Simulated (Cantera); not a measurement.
What does this Cantera script print?

```python
import numpy as np
import cantera as ct

gas_names = """
    N2 NO2
""".split()
cond_names = """
    TiO(a) TiO(b) TiO(L) Ti(a) Ti(b) Ti(L)
""".split()


# ... load() reads the species with a 1 bar reference pressure and builds the phases ...
species = {s.name: s for s in load("nasa_gas.yaml", gas_names) + load("nasa_condensed.yaml", cond_names)}
# Each term lists the table entries of one substance; the one whose range holds T is used.
reactions = {
    'N2(g) + 4 TiO = 2 NO2(g) + 4 Ti':
        [(-1, ['N2']), (-4, ['TiO(a)', 'TiO(b)', 'TiO(L)']), (2, ['NO2']), (4, ['Ti(a)', 'Ti(b)', 'Ti(L)'])],
}


def pick(names, T):
    return next(species[n] for n in names if species[n].thermo.min_temp <= T <= species[n].thermo.max_temp)


results = []
for label, terms in reactions.items():
    print(label)
    print("     T/K   dH/kJ  dS/(J/K)   dG/kJ   log10 K")
    for T in [1075, 1125, 1175, 1225, 1275, 1325, 1375, 1425, 1475, 1525]:
        used = [(nu, pick(names, T)) for nu, names in terms]
        dH = sum(nu * s.thermo.h(T) for nu, s in used) / 1e6
        dS = sum(nu * s.thermo.s(T) for nu, s in used) / 1e3
        dG = dH - T * dS / 1e3
        logK = -dG * 1e6 / (ct.gas_constant * T * np.log(10))
        results.append((label, T, dH, dS, dG, logK, [s.name for _, s in used]))
        print(f"{T:8g} {dH:8.1f} {dS:8.1f} {dG:8.1f} {logK:8.2f}")
```

Result:

```
N2(g) + 4 TiO = 2 NO2(g) + 4 Ti
     T/K   dH/kJ  dS/(J/K)   dG/kJ   log10 K
    1075   2218.0    239.7   1960.4   -95.25
    1125   2217.4    239.1   1948.4   -90.46
    1175   2231.5    251.3   1936.2   -86.07
    1225   2228.4    248.7   1923.7   -82.03
    1275   2208.6    233.0   1911.4   -78.31
    1325   2205.4    230.6   1899.9   -74.90
    1375   2202.2    228.3   1888.4   -71.74
    1425   2199.1    226.0   1877.0   -68.80
    1475   2195.9    223.8   1865.8   -66.07
    1525   2192.7    221.7   1854.6   -63.52
```

Cantera with NASA thermochemical tables; ideal gases at 1 bar, condensed phases pure. TiO: taken at fixed stoichiometry. Condensed species are held in their standard states even where they would react or evaporate.
